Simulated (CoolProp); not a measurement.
Acetone at 428.19 K and 15.1 MPa is throttled through a valve to 5.63 MPa with no heat exchange. Each further row changes one setting.

Model: reference Helmholtz-energy equation of state, Lemmon 2006, in CoolProp. It is a short technical equation, of lower accuracy than the large ones.

```json
[
 {"case": "as stated", "temperature change (K)": "+0.4", "final density (kg/m³)": "627"},
 {"case": "outlet pressure 1.69 MPa", "temperature change (K)": "?", "final density (kg/m³)": "?"},
 {"case": "outlet pressure 7.32 MPa", "temperature change (K)": "+0.4", "final density (kg/m³)": "?"}
]
```

Q: Some entries are withheld; supply them.

A: 
- outlet pressure 1.69 MPa, temperature change (K): -0.0
- outlet pressure 1.69 MPa, final density (kg/m³): 612
- outlet pressure 7.32 MPa, final density (kg/m³): 633
